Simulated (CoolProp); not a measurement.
A single-stage vapour-compression cycle with the fluid: evaporating at 297.15 K (dew point), condensing at 323.15 K (bubble point), superheat 2 K, subcooling 0 K, compressor efficiency 0.65, no pressure losses. The same conditions are run with several fluids, on thermodynamics alone (safety and materials aside).

The numbers come from the reference Helmholtz-energy equation of state of each fluid (R115: Lemmon 2016; isobutene: Lemmon 2005; R11: Jacobsen 1992; R1234yf: Lemmon 2022; n-perfluorohexane: Gao 2022; R1123: Akasaka 2020) in CoolProp.

| fluid | cooling COP | pressure ratio | discharge temperature (K) | refrigerating effect (kJ/kg) | volumetric capacity (kJ/m³) |
|---|---|---|---|---|---|
| R115 | 5.49 | 1.88 | 326.5 | 66.2 | 4490 |
| isobutene | 6.56 | 2.06 | 331.7 | 300 | 2190 |
| R11 | 6.85 | 2.31 | 340.7 | 159 | 933 |
| R1234yf | 5.97 | 1.96 | 328.7 | 111 | 4020 |
| n-perfluorohexane | 6.10 | 2.81 | 323.2 | 67.3 | 264 |
| R1123 | 4.70 | 1.82 | 337.5 | 92.1 | 8860 |

The compression ends wet for: n-perfluorohexane.
